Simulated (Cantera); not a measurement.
A closed system holds: 1 mol CHF₃, 0.94 mol CH₄, equilibrated at 650 K and 0.880 bar.

Method: chemical equilibrium by Gibbs-energy minimisation in Cantera with the NASA 1993 tables (ideal gas, pure condensed phases). Candidate condensed phases: C, C₆H₆, C₇H₈, C₈H₁₈; 95 gas species. Kinetics and transport are ignored.

Base state: HF 0.844, CH₄ 0.0921, H₂ 0.0634, H₂F₂ 0.000168 (mole fractions); condensed: C(graphite).

**Question.** What changes in the equilibrium state with this change: CH₄ from 0.94 to 0.36 mol?

**Answer.** 
| species | before | after |
|---|---|---|
| HF | 0.844 | 0.946 |
| CF₄ | <1e-9 | 0.0543 |
| H₂F₂ | 0.000168 | 0.000210 |
| CH₄ | 0.0921 | <1e-9 |
| H₂ | 0.0634 | <1e-9 |
| C(graphite), mol | 1.61 | 1.22 |
Condensed phases not in the tables: fluorocarbon polymer. Gases not in the tables: C₂F₆ and larger saturated fluorocarbons.
